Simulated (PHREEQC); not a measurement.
Predominance of As at 25 °C: total As 7e-06 mol/kgw, in an inert sodium salt; pH is set by adding NaOH or an inert acid, and the ionic strength runs from 0.10 to 0.24 mol/kgw over the map. No CO2 enters from the air. The second axis is pe, inside the stability field of water, with full redox equilibrium. Solids allowed: Arsenolite, As_native. Others were left out.  Each point names the form that holds most of the As.

Computed with PHREEQC (ion-association model, wateq4f.dat).

**Question.** Which form predominates at each of these points? (1) pH 4, pe 12.5 (Eh 0.74 V); (2) pH 8, pe 0.5 (Eh 0.03 V); (3) pH 13, pe 0.5 (Eh 0.03 V).

**Answer.** (1) H2AsO4-; (2) HAsO4-2; (3) AsO4-3.

Phases and species missing from the database can't appear, and slow reactions may keep a real system off this map.
